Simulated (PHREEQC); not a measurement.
## Sulfide liquor: an equilibrium model

Make-up at 50 °C: 19 mmol/kgw H2S, 1.4 mmol/kgw HCl and 0.073 mmol/kgw NaAsO2. Closed to the air; pH follows from the charge balance.

Computed with PHREEQC (ion-association model, wateq4f.dat).

Q: Give the saturation index SI = log(IAP/K) of As2S3(am) (As2S3), Orpiment (As2S3), before anything precipitates. Which could form?

A: As2S3(am) -3.23; Orpiment -2.08. All of them are undersaturated. (pH 2.89.)

Away from 25 °C the constants follow the database's enthalpies or fits; those with neither stay at their 25 °C values.

A positive SI says that a solid can form, not how fast.
